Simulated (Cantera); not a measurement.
Input: 1 mol Si, 4.9 mol HBr, equilibrated at 0.158 Torr.

Equilibrium computed with Cantera from the NASA thermochemical tables; the gas is ideal and each condensed phase is pure. Candidate condensed phases: Br₂, Si; 19 gas species. The tables' values for SiBr₃ are old estimates; treat these amounts as uncertain. The numbers say what is thermodynamically allowed, not how fast it happens. All values below are at 825 °C.

Base state: HBr 0.394, H₂ 0.372, SiBr₄ 0.134, SiBr₂ 0.0873, SiBr₃ 0.00974, SiHBr₃ 0.00109, Br 0.000879 (mole fractions); condensed: gas only.

### Question
What changes in the equilibrium state with this change: pressure from 0.158 Torr to 2.93 Torr?

### Answer
| species | before | after |
|---|---|---|
| H₂ | 0.372 | 0.474 |
| HBr | 0.394 | 0.275 |
| SiBr₄ | 0.134 | 0.221 |
| SiBr₂ | 0.0873 | 0.0202 |
| Br | 0.000879 | 0.000126 |
| SiH₂Br₂ | 4.21e-6 | 2.30e-5 |
| SiHBr₃ | 0.00109 | 0.00328 |
